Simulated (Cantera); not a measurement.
**Equilibrium for silicon carbide growth: (CH3)2SiCl2 + CH4 + H2**

A closed system holds: 1 mol (CH3)2SiCl2, 0.13 mol CH4, 810 mol H2.

Equilibrium computed with Cantera from the NASA thermochemical tables; the gas is ideal and each condensed phase is pure. Candidate condensed phases: C, C6H6, C7H8, C8H18, Si, SiC; 109 gas species. The feed counts by its element totals alone. The tables' values for SiCl3 are old estimates. The numbers say what is thermodynamically allowed, not how fast it happens.

Stable condensed phases:

```
T in K \ P in Pa
            100    200    400    790   1600   3200   6300  13000  25000  50000 100000
   2350       A      A      A      A      A      A      A      A      A      A      B
   2250       A      A      A      A      A      A      A      A      B      B      B
   2150       A      A      A      A      A      B      B      B      B      B      B
   2050       C      C      C      B      B      B      B      B      B      B      B
   1950       D      D      D      D      D      D      D      D      D      D      B
   1850       D      D      D      D      D      D      D      D      D      D      D
   1750       D      D      D      D      D      D      D      D      D      D      D
   1650       D      D      D      D      D      D      D      D      D      D      B
   1550       D      D      D      D      D      D      D      D      D      D      B
   1450       D      D      D      D      D      D      D      D      D      B      B
   1350       D      D      D      D      D      D      D      D      B      B      B
   1250       D      D      D      D      D      D      D      B      B      B      B
   1150       D      D      D      D      D      D      B      B      B      B      B
   1050       D      D      D      D      D      B      B      B      B      B      B
```

A: gas only; B: SiC; C: C; D: C + SiC.
